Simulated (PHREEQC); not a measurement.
Part of a PHREEQC output (ion-association model, phreeqc.dat) (species under 1e-09 mol/kgw left out):

```
Initial solution 1.

-----------------------------Solution composition------------------------------

	Elements           Molality       Moles

	Cl                2.300e-01   2.300e-01
	Cu(2)             4.600e-02   4.600e-02
	N(5)              9.200e-02   9.200e-02
	Na                2.300e-01   2.300e-01
	S(6)              8.400e-05   8.400e-05

----------------------------Description of solution----------------------------

                                       pH  =   3.877      Charge balance
                                       pe  =   4.000
    Specific Conductance (µS/cm,  25°C)  = 28463
                        Density (g/cm³)  =   1.01324
                               Volume (L)  =   1.00872
                        Activity of water  =   0.990
                 Ionic strength (mol/kgw)  =   3.542e-01
                       Mass of water (kg)  =   1.000e+00
                 Total alkalinity (eq/kg)  =  -1.680e-04
                       Temperature (°C)  =  25.00
                  Electrical balance (eq)  =   6.677e-13
 Percent error, 100*(Cat-|An|)/(Cat+|An|)  =   0.00
                               Iterations  =   8
                                  Total H  = 1.110126e+02
                                  Total O  = 5.578256e+01

----------------------------Distribution of species----------------------------

                                               Log       Log       Log    mole V
   Species          Molality    Activity  Molality  Activity     Gamma  cm³/mol

   H+              1.710e-04   1.328e-04    -3.767    -3.877    -0.110      0.00
   H2O             5.551e+01   9.900e-01     1.744    -0.004     0.000     18.07
Cl            2.300e-01
   Cl-             2.229e-01   1.502e-01    -0.652    -0.823    -0.172     18.59
   CuCl+           6.473e-03   4.373e-03    -2.189    -2.359    -0.170      1.40
   CuCl2           3.250e-04   3.526e-04    -3.488    -3.453     0.035     31.02
   CuCl3-          2.781e-07   1.879e-07    -6.556    -6.726    -0.170     (0)
Cu(2)         4.600e-02
   Cu+2            3.918e-02   1.082e-02    -1.407    -1.966    -0.559    -25.57
   CuCl+           6.473e-03   4.373e-03    -2.189    -2.359    -0.170      1.40
   CuCl2           3.250e-04   3.526e-04    -3.488    -3.453     0.035     31.02
   CuSO4           2.288e-05   2.483e-05    -4.641    -4.605     0.035     13.09
   CuOH+           1.194e-06   8.069e-07    -5.923    -6.093    -0.170     (0)
   Cu2(OH)2+2      9.979e-07   2.849e-07    -6.001    -6.545    -0.544     (0)
   CuCl3-          2.781e-07   1.879e-07    -6.556    -6.726    -0.170     (0)
   Cu(OH)2         1.159e-08   1.257e-08    -7.936    -7.901     0.035     (0)
N(5)          9.200e-02
   NO3-            9.200e-02   5.922e-02    -1.036    -1.228    -0.191     30.05
Na            2.300e-01
   Na+             2.300e-01   1.667e-01    -0.638    -0.778    -0.140     -0.76
   NaSO4-          1.319e-05   9.387e-06    -4.880    -5.027    -0.148     18.98
S(6)          8.400e-05
   SO4-2           4.773e-05   1.124e-05    -4.321    -4.949    -0.628     16.64
   CuSO4           2.288e-05   2.483e-05    -4.641    -4.605     0.035     13.09
   NaSO4-          1.319e-05   9.387e-06    -4.880    -5.027    -0.148     18.98
   HSO4-           1.984e-07   1.450e-07    -6.702    -6.839    -0.136     40.78

------------------------------Saturation indices-------------------------------

  Phase               SI** log IAP   log K(298 K,   1 atm)

  H2(g)           -15.80    -18.90   -3.10  H2
  H2O(g)           -1.51     -0.00    1.50  H2O
  Halite           -3.17     -1.60    1.57  NaCl
  O2(g)           -51.69    -54.58   -2.89  O2

**For a gas, SI = log10(fugacity). Fugacity = pressure * phi / 1 atm.
  For ideal gases, phi = 1.
```

Q: What share of the Cu does its main species hold, and what mean charge does dissolved Cu carry?

A: Cu+2 holds 85 % of the Cu; over all its species the charge per Cu is 1.84.

This is a speciation only: nothing precipitates in the calculation. Rows of some solids may be left out of the saturation table. The pe isn't typed and stays at its default of 4, so the indices of metals, sulfur and redox gases mean little.
